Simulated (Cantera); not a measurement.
# Dilute partial oxidation

An isothermal, constant-pressure homogeneous reactor starts with C2H4 : O2 : N2 = 0.0062 : 0.011 : 1 (molar parts), equivalence ratio 1.7, at 1150 K and 1.78 atm.

Computed with Cantera and GRI-Mech 3.0 (53 species, 325 reactions). GRI-Mech 3.0 was tuned for natural gas; its chemistry of ethylene as a main component is partial and can be far from experiment.

```csv
t (s),x C2H4,x O2,x NO,x C2H2,x CO,x CH2
0.000100,0.00610,0.0108,<1e-12,2.06e-9,2.14e-12,<1e-12
0.000230,0.00610,0.0108,<1e-12,4.73e-9,1.41e-11,<1e-12
0.000528,0.00610,0.0108,<1e-12,1.09e-8,1.91e-10,<1e-12
0.00121,0.00610,0.0108,<1e-12,2.76e-8,2.91e-8,<1e-12
0.00279,0.00331,0.00734,2.01e-9,0.000135,0.00336,1.23e-7
0.00642,0.00166,0.00448,2.66e-9,0.000176,0.00667,2.68e-8
0.0147,0.000889,0.00291,2.74e-9,0.000158,0.00830,1.16e-8
0.0339,0.000420,0.00177,2.73e-9,0.000117,0.00925,5.24e-9
0.0779,0.000185,0.000992,2.57e-9,7.80e-5,0.00970,1.98e-9
0.179,8.96e-5,0.000513,2.24e-9,5.64e-5,0.00982,6.26e-10
0.412,5.12e-5,0.000246,1.85e-9,5.04e-5,0.00980,1.73e-10
0.946,3.27e-5,0.000111,1.48e-9,5.23e-5,0.00973,4.28e-11
2.18,2.23e-5,4.82e-5,1.20e-9,5.61e-5,0.00965,9.82e-12
5.00,1.65e-5,2.04e-5,9.76e-10,5.91e-5,0.00957,2.21e-12
```
x: mole fraction; the columns are a selection and need not sum to one.

Equilibrium at this temperature and pressure: C2H4 <1e-12, O2 <1e-12, NO <1e-12, C2H2 <1e-12, CO 0.00766, CH2 <1e-12 (gas phase only).
